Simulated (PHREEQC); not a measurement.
Synthetic water in mmol/kgw, 25 °C, pH 6.48, pe 11.6:

```
constituent           mmol/kgw
--------------------  --------
Na                        1.41
K                         0.44
Ca                       0.247
Mg                     0.00832
Cl                      0.0746
S(6)                     0.646
Alkalinity (meq/kgw)      1.01
Ba                     0.00379
B                      0.00282
Cd                      0.0133
```

Na is adjusted to close the charge balance.
Valence states are taken as typed.

Computed with PHREEQC (ion-association model, wateq4f.dat).

Each row changes one thing in this solution. This is a speciation only: nothing precipitates in the calculation.

```
case                                               CO2 (mol/kgw)  SO4-2 (mol/kgw)  Ba+2 (mol/kgw)  CO3-2 (mol/kgw)  HSO4- (mol/kgw)  H2BO3- (mol/kgw)  SI of Otavite (CdCO3)  SI of Barite (BaSO4)
-------------------------------------------------  -------------  ---------------  --------------  ---------------  ---------------  ----------------  ---------------------  --------------------
as made                                                 0.000705         0.000621         3.16e-6          1.71e-7          1.67e-8           5.22e-9                  +0.19                 +1.05
temperature from 25 to 35 °C at the same typed pH       0.000639         0.000619         3.16e-6       (withheld)          2.08e-8           6.23e-9                  +0.26                 +0.91
pH from 6.48 to 5.5 at the same alkalinity               0.00676         0.000621         3.16e-6       (withheld)          1.59e-7          5.47e-10                  -0.79                 +1.05
S(6) from 0.646 to 0.323 mmol/kgw                     (withheld)         0.000310         3.41e-6          1.66e-7       (withheld)           5.17e-9                  +0.23                 +0.81
B from 0.00282 to 0.00564 mmol/kgw                      0.000705         0.000621         3.16e-6          1.71e-7          1.67e-8        (withheld)                  +0.19                 +1.05
```

Problem. Fill in the missing entries.

Solution. 
- temperature from 25 to 35 °C at the same typed pH, CO3-2 (mol/kgw): 2.04e-7
- pH from 6.48 to 5.5 at the same alkalinity, CO3-2 (mol/kgw): 1.80e-8
- S(6) from 0.646 to 0.323 mmol/kgw, CO2 (mol/kgw): 0.000711
- S(6) from 0.646 to 0.323 mmol/kgw, HSO4- (mol/kgw): 8.55e-9
- B from 0.00282 to 0.00564 mmol/kgw, H2BO3- (mol/kgw): 1.04e-8

Some of these states are supersaturated (in Barite, Otavite, for instance).
